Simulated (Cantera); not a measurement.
A Cantera script and its output.

```python
import numpy as np
import cantera as ct

gas = ct.Solution("gri30.yaml")
gas.TPX = 775, 500000, {'C3H8': 1, 'O2': 4.17, 'N2': 45.8}
inlet = ct.Reservoir(gas, clone=True)
gas.equilibrate("HP")  # start burning
reactor = ct.IdealGasConstPressureReactor(gas, energy="on", clone=False)
exhaust = ct.Reservoir(gas, clone=True)
tau = [0.24, 0.095, 0.038, 0.015, 0.0059, 0.0023, 0.00093, 0.00037, 0.00015, 5.8e-05, 2.3e-05, 9.1e-06, 3.6e-06][0]
for a, b in ((inlet, reactor), (reactor, exhaust)):
    ct.MassFlowController(a, b, mdot=lambda t: reactor.mass / tau)
net = ct.ReactorNet([reactor])
show = ['C3H8', 'O2', 'HO2', 'H2', 'CH2O', 'H2O2', 'HCN']

rows = []
print(f"{'tau/s':>10s}{'T/K':>9s}" + "".join(f"{s:>11s}" for s in show))
for tau in [0.24, 0.095, 0.038, 0.015, 0.0059, 0.0023, 0.00093, 0.00037, 0.00015, 5.8e-05, 2.3e-05, 9.1e-06, 3.6e-06]:
    net.initial_time = 0.0
    net.advance(30 * tau)
    before = gas.X
    net.advance(40 * tau)
    drift = np.max(np.abs(gas.X - before) / (gas.X + 1e-9))
    rows.append([gas.T, *gas[show].X, drift])
    print(f"{tau:10.3e}{gas.T:9.1f}" + "".join(f"{x:11.3e}" for x in gas[show].X))
```

Result:

```
     tau/s      T/K       C3H8         O2        HO2         H2       CH2O       H2O2        HCN
 2.400e-01   1636.2  1.531e-06  4.246e-04  1.846e-07  8.726e-03  3.365e-06  3.694e-09  3.771e-06
 9.500e-02   1632.2  3.368e-06  6.962e-04  3.984e-07  8.544e-03  5.331e-06  7.832e-09  4.786e-06
 3.800e-02   1625.9  7.054e-06  1.125e-03  8.274e-07  8.383e-03  8.450e-06  1.585e-08  5.889e-06
 1.500e-02   1615.5  1.440e-05  1.839e-03  1.702e-06  8.224e-03  1.370e-05  3.134e-08  6.745e-06
 5.900e-03   1597.6  2.914e-05  3.088e-03  3.527e-06  8.077e-03  2.298e-05  6.134e-08  6.513e-06
 2.300e-03   1559.6  6.589e-05  5.803e-03  8.161e-06  8.019e-03  4.388e-05  1.331e-07  3.863e-06
 9.300e-04    775.0  1.962e-02  8.181e-02  1.397e-11  4.846e-16  3.822e-13  8.187e-13 -1.288e-20
 3.700e-04    775.0  1.962e-02  8.181e-02  5.747e-12  8.235e-17  5.517e-14  1.340e-13 -7.199e-26
 1.500e-04    775.0  1.962e-02  8.181e-02  2.361e-12  1.294e-17  7.841e-15  2.232e-14  1.507e-30
 5.800e-05    775.0  1.962e-02  8.181e-02  9.175e-13  2.019e-18  8.791e-16  3.351e-15 -1.827e-34
 2.300e-05    775.0  1.962e-02  8.181e-02  3.641e-13  4.254e-19  8.686e-17  5.270e-16  3.594e-38
 9.100e-06    775.0  1.962e-02  8.181e-02  1.437e-13  1.159e-19  7.287e-18  8.219e-17  1.398e-42
 3.600e-06    775.0  1.962e-02  8.181e-02  5.664e-14  3.217e-20  5.905e-19  1.285e-17  1.189e-42
```

Detailed kinetics in Cantera: GRI-Mech 3.0 (53 species, 325 reactions). GRI-Mech 3.0 was tuned for natural gas; its chemistry of propane as a main component is partial and can be far from experiment.
